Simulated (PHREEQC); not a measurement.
# Acid mine or pickling water (model solution)

Model water analysis in mg/L, 79 °C, pH 2.06, pe 12: Na 62.3; K 14.7; Ca 44; Mg 53.7; Cl 138; S(6) as SO4 1120; N(5) as NO3 11.5; Zn 0.133; Li 0.0427; Ba 2.73; Al 0.132; Si as SiO2 0.0675.

Valence states are taken as typed.

Computed with PHREEQC (ion-association model, phreeqc.dat).

Precipitation was switched off in this run.

**Question.** What ionic strength, specific conductance does the model give?

**Answer.** ionic strength 0.0232 mol/kgw; specific conductance 11100 µS/cm.

**Question.** In which forms is K present?

**Answer.** K+ 97 %, KSO4- 2.7 % of the K.

The solution is supersaturated, for example in Barite, so a real one may precipitate; this is no full list. Constants without temperature data keep their 25 °C values here.
